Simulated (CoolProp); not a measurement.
A simple Rankine cycle with R1234ze(E): condensing at 323.15 K, boiler at 2.51 MPa, turbine inlet 365.8 K, turbine efficiency 0.6, pump efficiency 0.7, no recuperator. Each further row changes one setting.

The numbers come from the reference Helmholtz-energy equation of state, Thol 2016 in CoolProp.

| case | thermal efficiency (%) | net work (kJ/kg) | heat in (kJ/kg) | turbine exit temperature (K) | volume ratio over the turbine |
|---|---|---|---|---|---|
| as stated | 4.8 | (withheld) | 161 | 329.7 | 3.08 |
| turbine inlet 385.8 K | 5.0 | 9.62 | (withheld) | 355.9 | 2.82 |
| condensing temperature 315.15 K | 5.8 | 9.90 | 172 | 323.9 | (withheld) |
| boiler pressure 1.76 MPa | 3.4 | (withheld) | (withheld) | (withheld) | 1.88 |
| turbine efficiency 0.5 | (withheld) | 6.10 | 161 | 331.2 | 3.11 |

Q: Fill in the missing entries.

A: 
- as stated, net work (kJ/kg): 7.73
- turbine inlet 385.8 K, heat in (kJ/kg): 191
- condensing temperature 315.15 K, volume ratio over the turbine: 3.87
- boiler pressure 1.76 MPa, net work (kJ/kg): 6.07
- boiler pressure 1.76 MPa, heat in (kJ/kg): 179
- boiler pressure 1.76 MPa, turbine exit temperature (K): 348.4
- turbine efficiency 0.5, thermal efficiency (%): 3.8
